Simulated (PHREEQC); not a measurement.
Part of a PHREEQC output (ion-association model, wateq4f.dat) (species under 1e-09 mol/kgw left out):

```
Initial solution 1.

-----------------------------Solution composition------------------------------

	Elements           Molality       Moles

	Li                1.380e-01   1.380e-01
	S(6)              6.900e-02   6.900e-02

----------------------------Description of solution----------------------------

                                       pH  =   7.204      Charge balance
                                       pe  =   4.000
                        Activity of water  =   0.997
                 Ionic strength (mol/kgw)  =   1.868e-01
                       Mass of water (kg)  =   1.000e+00
                 Total alkalinity (eq/kg)  =  -2.865e-17
                       Temperature (°C)  =  25.00
                  Electrical balance (eq)  =   7.610e-12
 Percent error, 100*(Cat-|An|)/(Cat+|An|)  =   0.00
                               Iterations  =   4
                                  Total H  = 1.110124e+02
                                  Total O  = 5.578222e+01

----------------------------Distribution of species----------------------------

                                               Log       Log       Log    mole V
   Species          Molality    Activity  Molality  Activity     Gamma  cm³/mol

   OH-             2.242e-07   1.597e-07    -6.649    -6.797    -0.147     (0)
   H+              7.805e-08   6.246e-08    -7.108    -7.204    -0.097      0.00
   H2O             5.551e+01   9.967e-01     1.744    -0.001     0.000     18.07
Li            1.380e-01
   Li+             1.279e-01   9.725e-02    -0.893    -1.012    -0.119     (0)
   LiSO4-          1.009e-02   7.497e-03    -1.996    -2.125    -0.129     (0)
S(6)          6.900e-02
   SO4-2           5.891e-02   1.766e-02    -1.230    -1.753    -0.523     (0)
   LiSO4-          1.009e-02   7.497e-03    -1.996    -2.125    -0.129     (0)
   HSO4-           1.462e-07   1.072e-07    -6.835    -6.970    -0.135     (0)

------------------------------Saturation indices-------------------------------

  Phase               SI** log IAP   log K(298 K,   1 atm)

  H2(g)           -22.41    -25.56   -3.15  H2
  H2O(g)           -1.51     -0.00    1.51  H2O
  O2(g)           -38.37    -41.27   -2.89  O2

**For a gas, SI = log10(fugacity). Fugacity = pressure * phi / 1 atm.
  For ideal gases, phi = 1.
```

Question: What share of the S does its main species hold, and what mean charge does dissolved S carry?

Answer: SO4-2 holds 85 % of the S; over all its species the charge per S is -1.85.

This is a speciation only: nothing precipitates in the calculation. Rows of some solids may be left out of the saturation table. The pe isn't typed and stays at its default of 4, so the indices of metals, sulfur and redox gases mean little.
